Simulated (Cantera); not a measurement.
Source: NASA polynomial tables (part measured, part estimated), evaluated in Cantera. Values are per mole of reaction as written; species without (g) are pure solids or liquids, kept so even where they would boil at 1 bar.

### Question
Between 300 and 1075 K, where is each reaction favourable under standard conditions?
- 7 H2O2(g) + 2 CrN ⇌ Cr2O3 + 2 NO2(g) + 7 H2O(g)

### Answer
- 7 H2O2(g) + 2 CrN ⇌ Cr2O3 + 2 NO2(g) + 7 H2O(g): ΔG° is -1620 kJ at 300 K and -1752 kJ at 1075 K; it stays negative (K > 1). ΔH° is -1576 kJ and ΔS° 163 J/K at 1075 K.
